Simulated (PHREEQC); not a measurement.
Dissolve 0.18 mol Na2SO4 and 0.075 mol KBr per kg of water at 25 °C. Closed to the air; pH follows from the charge balance.

Equilibrium calculation in PHREEQC: Pitzer model, pitzer.dat.

**Question.** Give the saturation index SI = log(IAP/K) of Mirabilite (Na2SO4:10H2O), Arcanite (K2SO4), before anything precipitates. Which could form?

**Answer.** Mirabilite -1.75; Arcanite -2.47. All of them are undersaturated.

A positive SI says that a solid can form, not how fast.
